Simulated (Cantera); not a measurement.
## Si + HBr (silicon etching in halogen gases)

Input: 1 mol Si, 2.6 mol HBr, equilibrated at 0.00150 bar.

These are equilibrium values from Cantera (NASA tables, ideal gas, pure condensed phases), not measurements of a reactor. Candidate condensed phases: Br₂, Si; 19 gas species. The tables' values for SiBr₃, SiBr are old estimates; treat these amounts as uncertain. Rates play no part.

| T (°C) | x H₂ | x SiBr₂ | x SiBr₄ | x HBr | x Br | x SiBr₃ | n Si(s) |
|---|---|---|---|---|---|---|---|
| 400 | 0.663 | 3.69e-6 | 0.329 | 0.00284 | 5.03e-11 | 1.08e-5 | 0.349 |
| 475 | 0.659 | 5.66e-5 | 0.326 | 0.00911 | 2.41e-9 | 7.48e-5 | 0.352 |
| 550 | 0.649 | 0.000520 | 0.321 | 0.0234 | 5.71e-8 | 0.000360 | 0.358 |
| 625 | 0.630 | 0.00324 | 0.309 | 0.0503 | 7.92e-7 | 0.00130 | 0.368 |
| 700 | 0.597 | 0.0147 | 0.285 | 0.0935 | 7.24e-6 | 0.00371 | 0.377 |
| 775 | 0.546 | 0.0507 | 0.239 | 0.151 | 4.70e-5 | 0.00837 | 0.369 |
| 850 | 0.479 | 0.131 | 0.162 | 0.210 | 0.000224 | 0.0141 | 0.311 |
| 925 | 0.417 | 0.241 | 0.0746 | 0.248 | 0.000789 | 0.0162 | 0.199 |
| 1000 | 0.385 | 0.319 | 0.0227 | 0.258 | 0.00211 | 0.0124 | 0.103 |
| 1075 | 0.377 | 0.351 | 0.00584 | 0.254 | 0.00470 | 0.00779 | 0.0589 |
| 1150 | 0.377 | 0.361 | 0.00156 | 0.246 | 0.00939 | 0.00476 | 0.0425 |
| 1225 | 0.378 | 0.364 | 0.000461 | 0.237 | 0.0174 | 0.00297 | 0.0382 |
| 1300 | 0.378 | 0.360 | 0.000149 | 0.228 | 0.0301 | 0.00190 | 0.0426 |
| 1375 | 0.377 | 0.350 | 5.17e-5 | 0.218 | 0.0493 | 0.00123 | 0.0555 |
x: gas mole fraction; n: condensed amount in mol.

From 400 °C to 1375 °C the condensed part is Si(s). The main Si-bearing gas is SiBr₄ at 400 °C and SiBr₂ at 1375 °C. The share of Si in condensed phases is highest at 700 °C (37.7 %) and lowest at 1225 °C (3.8 %).
